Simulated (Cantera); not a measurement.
What does this Cantera script print?

```python
import numpy as np
import cantera as ct

gas_names = [...]  # 123 gases of nasa_gas.yaml made of C, H, O, Si
cond_names = """
    C(gr) C6H6(L) C7H8(L) C8H18(L),n-octa H2O(s) H2O(L) Si(cr) Si(L) SiC(b) SiO2(Lqz) SiO2(hqz) SiO2(L)
""".split()


# ... load() reads the species with a 1 bar reference pressure and builds the phases ...
atoms = {
    'HMDSO': {'Si': 2, 'C': 6, 'H': 18, 'O': 1},
    'CO2': {'C': 1, 'O': 2},
    'H2': {'H': 2},
}
top_T = {'C(gr)': 4500, 'SiC(b)': 3050}  # K; cautious upper limits of use, not melting points


# ... equilibrate(T, P, feed) seeds the gas with the atoms and calls Mixture.equilibrate('TP', solver="vcs", rtol=1e-11, max_steps=5000) ...
results = []
feed = {'HMDSO': 1, 'CO2': 13, 'H2': 5.6}  # mol
for P in [5, 26, 140, 710, 3700, 19000, 100000]:
    for T in [698, 798, 898, 998, 1098, 1198, 1298, 1398, 1498, 1598, 1698, 1798, 1898]:
        mix = equilibrate(T, P, feed)
        results.append((T, P, feed, dict(zip(mix.species_names, mix.species_moles))))

for T, P, feed, n in results:
    print(f"{T:7g} {P:10.4g}  " + (" + ".join(c for c in cond_names if n.get(c, 0) > 1e-12) or "gas only"))
```

Result:

```
    698          5  SiO2(Lqz)
    798          5  SiO2(Lqz)
    898          5  SiO2(hqz)
    998          5  SiO2(hqz)
   1098          5  SiO2(hqz)
   1198          5  SiO2(hqz)
   1298          5  SiO2(hqz)
   1398          5  SiO2(hqz)
   1498          5  SiO2(hqz)
   1598          5  SiO2(hqz)
   1698          5  SiO2(L)
   1798          5  gas only
   1898          5  gas only
    698         26  C(gr) + SiO2(Lqz)
    798         26  SiO2(Lqz)
    898         26  SiO2(hqz)
    998         26  SiO2(hqz)
   1098         26  SiO2(hqz)
   1198         26  SiO2(hqz)
   1298         26  SiO2(hqz)
   1398         26  SiO2(hqz)
   1498         26  SiO2(hqz)
   1598         26  SiO2(hqz)
   1698         26  SiO2(L)
   1798         26  SiO2(L)
   1898         26  gas only
    698        140  C(gr) + SiO2(Lqz)
    798        140  SiO2(Lqz)
    898        140  SiO2(hqz)
    998        140  SiO2(hqz)
   1098        140  SiO2(hqz)
   1198        140  SiO2(hqz)
   1298        140  SiO2(hqz)
   1398        140  SiO2(hqz)
   1498        140  SiO2(hqz)
   1598        140  SiO2(hqz)
   1698        140  SiO2(L)
   1798        140  SiO2(L)
   1898        140  SiO2(L)
    698        710  C(gr) + SiO2(Lqz)
    798        710  C(gr) + SiO2(Lqz)
    898        710  SiO2(hqz)
    998        710  SiO2(hqz)
   1098        710  SiO2(hqz)
   1198        710  SiO2(hqz)
   1298        710  SiO2(hqz)
   1398        710  SiO2(hqz)
   1498        710  SiO2(hqz)
   1598        710  SiO2(hqz)
   1698        710  SiO2(L)
   1798        710  SiO2(L)
   1898        710  SiO2(L)
    698       3700  C(gr) + SiO2(Lqz)
    798       3700  C(gr) + SiO2(Lqz)
    898       3700  SiO2(hqz)
    998       3700  SiO2(hqz)
   1098       3700  SiO2(hqz)
   1198       3700  SiO2(hqz)
   1298       3700  SiO2(hqz)
   1398       3700  SiO2(hqz)
   1498       3700  SiO2(hqz)
   1598       3700  SiO2(hqz)
   1698       3700  SiO2(L)
   1798       3700  SiO2(L)
   1898       3700  SiO2(L)
    698    1.9e+04  C(gr) + SiO2(Lqz)
    798    1.9e+04  C(gr) + SiO2(Lqz)
    898    1.9e+04  C(gr) + SiO2(hqz)
    998    1.9e+04  SiO2(hqz)
   1098    1.9e+04  SiO2(hqz)
   1198    1.9e+04  SiO2(hqz)
   1298    1.9e+04  SiO2(hqz)
   1398    1.9e+04  SiO2(hqz)
   1498    1.9e+04  SiO2(hqz)
   1598    1.9e+04  SiO2(hqz)
   1698    1.9e+04  SiO2(L)
   1798    1.9e+04  SiO2(L)
   1898    1.9e+04  SiO2(L)
    698      1e+05  C(gr) + SiO2(Lqz)
    798      1e+05  C(gr) + SiO2(Lqz)
    898      1e+05  C(gr) + SiO2(hqz)
    998      1e+05  C(gr) + SiO2(hqz)
   1098      1e+05  SiO2(hqz)
   1198      1e+05  SiO2(hqz)
   1298      1e+05  SiO2(hqz)
   1398      1e+05  SiO2(hqz)
   1498      1e+05  SiO2(hqz)
   1598      1e+05  SiO2(hqz)
   1698      1e+05  SiO2(L)
   1798      1e+05  SiO2(L)
   1898      1e+05  SiO2(L)
```

Equilibrium computed with Cantera from the NASA thermochemical tables; the gas is ideal and each condensed phase is pure. The feed counts by its element totals alone. The tables hold silica as quartz up to 1696 K and as liquid above; real silica turns to tridymite and cristobalite and melts near 1996 K.
